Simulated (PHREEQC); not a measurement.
Model water analysis in mg/kgw, 25 °C, pH 2.12, pe 11.7:

```
constituent  mg/kgw
-----------  ------
Na             1560
K              2.99
Ca             18.4
Mg              183
Cl              993
S(6) as SO4    3400
Sr             11.8
Mn(2)          94.3
Al             9.63
Cu(2)          13.7
```

Cl is adjusted to close the charge balance.
Valence states are taken as typed.

The numbers come from PHREEQC with the ion-association model, wateq4f.dat.

```tsv
quantity	before	after
ionic strength (mol/kgw)	0.115	0.106
SO4-2 (mol/kgw)	0.0214	0.0149
HSO4- (mol/kgw)	0.00730	0.0133
Mg+2 (mol/kgw)	0.00448	0.00364
MgSO4 (mol/kgw)	0.00305	0.00389
NaSO4- (mol/kgw)	0.00247	0.00206
SI of Celestite (SrSO4)	+0.03	+0.03
SI of Gypsum (CaSO4:2H2O)	-1.50	-1.60
```

Question: Which change was made?
A. Ca from 18.4 to 55.2 mg/kgw
B. temperature from 25 to 65 °C at the same typed pH
C. K from 2.99 to 5.98 mg/kgw

Answer: B, temperature from 25 to 65 °C at the same typed pH

No solid was allowed to form. Constants without temperature data keep their 25 °C values here.
